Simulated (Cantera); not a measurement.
Feed: 1 mol acetone, 0.013 mol NH₃, 2.4 mol N₂, equilibrated at 2348 K and 0.0350 bar.

These are equilibrium values from Cantera (NASA tables, ideal gas, pure condensed phases), not measurements of a reactor. The feed counts by its element totals alone. The numbers say what is thermodynamically allowed, not how fast it happens.

| species | before | after |
|---|---|---|
| H₂ | 0.426 | 0.451 |
| N₂ | 0.356 | 0.362 |
| CO | 0.152 | 0.155 |
| H | 0.0431 | 0.00824 |
| HCN | 0.0184 | 0.0191 |
| CH₄ | 1.24e-6 | 4.02e-5 |
| CH₃ | 2.33e-6 | 1.37e-5 |
| CN | 8.56e-5 | 1.61e-5 |
| C₂H | 1.20e-5 | 2.29e-6 |
| C₂H₂ (acetylene) | 0.00233 | 0.00246 |
| HNC | 0.00179 | 0.00185 |
| C(graphite), mol | 1.84 | 1.83 |
Gas species are given as mole fractions.

**Question.** What was changed between the two runs?
A) temperature from 2348 K to 1423 K
B) pressure from 0.0350 bar to 1 atm
C) temperature from 2348 K to 2723.15 K
D) acetone replaced by CH₃OH

**Answer.** B, pressure from 0.0350 bar to 1 atm
